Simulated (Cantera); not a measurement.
A perfectly stirred reactor is fed with CH4 : CO2 = 0.31 : 1 (molar parts), at 2400000 Pa; it is held at 1550 K, and followed from long to short residence time.

Computed with Cantera and GRI-Mech 3.0 (53 species, 325 reactions). The pressure lies above the range GRI-Mech 3.0 was tuned for (to about 10 atm).

One state of this run: x CH4 = 0.175; x CO2 = 0.690; x O2 = 4.27e-12; x O = <1e-12; x OH = 3.66e-8; x CH2CO = 5.41e-6; x H2O2 = <1e-12. x: mole fraction; the columns are a selection and need not sum to one.

Which value of τ (s) does it belong to?
A) 0.00051
B) 0.14
C) 0.015
D) 0.00017

C, 0.015
